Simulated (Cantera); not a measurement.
Input (Python, Cantera):

```python
import numpy as np
import cantera as ct

gas = ct.Solution("gri30.yaml")
gas.TPX = 700, 100000, {'C2H4': 1, 'O2': 3.66, 'N2': 13.8}
flame = ct.FreeFlame(gas, width=0.04)
flame.set_refine_criteria(ratio=3, slope=0.08, curve=0.16)
flame.transport_model = "mixture-averaged"
flame.solve(loglevel=0, auto=True)
flame.transport_model = "multicomponent"
flame.soret_enabled = True
flame.solve(loglevel=0, refine_grid=True)
z, T = flame.grid, flame.T
thick = (T[-1] - T[0]) / np.gradient(T, z).max()
show = ['C2H4', 'O2', 'NO', 'H', 'HCN', 'CH2CO']
print(f"laminar burning velocity  {flame.velocity[0] * 100:.3f} cm/s")
print(f"burnt temperature         {T[-1]:.1f} K")
print(f"thermal thickness         {thick * 1e3:.4f} mm")
print(f"grid points               {len(z)}")
z0 = z[flame.heat_release_rate.argmax()]
print(f"{'z/mm':>9s}{'T/K':>9s}{'u/(m/s)':>9s}" + "".join(f"{s:>11s}" for s in show))
rows = []
for k in (-3, -2, -1.5, -1, -0.5, -0.25, 0, 0.25, 0.5, 1, 2, 4, 8):
    zz = z0 + k * thick
    rows.append([k * thick, np.interp(zz, z, T), np.interp(zz, z, flame.velocity),
                 *(np.interp(zz, z, flame.X[gas.species_index(s)]) for s in show)])
    print(f"{rows[-1][0] * 1e3:9.3f}{rows[-1][1]:9.1f}{rows[-1][2]:9.3f}" + "".join(f"{x:11.3e}" for x in rows[-1][3:]))
```

Output:

```
laminar burning velocity  303.013 cm/s
burnt temperature         2417.9 K
thermal thickness         0.2535 mm
grid points               163
     z/mm      T/K  u/(m/s)       C2H4         O2         NO          H        HCN      CH2CO
   -0.760    700.0    3.030  5.417e-02  1.982e-01  1.529e-12  1.307e-12  2.199e-13  5.632e-10
   -0.507    700.2    3.032  5.414e-02  1.982e-01  4.105e-11  2.282e-10  8.033e-12  2.677e-08
   -0.380    700.9    3.037  5.411e-02  1.980e-01  2.290e-10  3.938e-09  5.303e-11  2.080e-07
   -0.253    708.6    3.075  5.389e-02  1.971e-01  2.639e-09  2.022e-07  7.858e-10  4.076e-06
   -0.127    871.6    3.819  4.803e-02  1.833e-01  1.027e-07  7.864e-05  3.890e-08  3.325e-04
   -0.063   1223.0    5.443  3.076e-02  1.507e-01  5.584e-07  9.485e-04  2.391e-07  1.973e-03
    0.000   1618.9    7.333  8.845e-03  1.081e-01  2.000e-06  3.555e-03  9.123e-07  2.688e-03
    0.063   1828.4    8.347  7.949e-04  7.962e-02  4.683e-06  6.639e-03  1.398e-06  8.715e-04
    0.127   1888.0    8.617  2.752e-05  6.670e-02  7.317e-06  8.808e-03  8.076e-07  1.091e-04
    0.253   1938.0    8.799  2.322e-08  5.750e-02  1.132e-05  1.075e-02  1.171e-07  8.239e-07
    0.507   2007.5    9.051  6.045e-13  5.174e-02  1.852e-05  1.075e-02  2.734e-09  3.177e-10
    1.014   2094.6    9.382  8.952e-17  4.854e-02  3.237e-05  8.304e-03  9.983e-12  1.032e-14
    2.028   2192.6    9.754 -4.878e-19  4.609e-02  5.937e-05  5.198e-03  3.309e-12 -3.463e-19
```

Detailed kinetics in Cantera: GRI-Mech 3.0 (53 species, 325 reactions). GRI-Mech 3.0 was tuned for natural gas; its chemistry of ethylene as a main component is partial and can be far from experiment. Burning velocities carry a grid error of a few per cent, more on coarse grids.
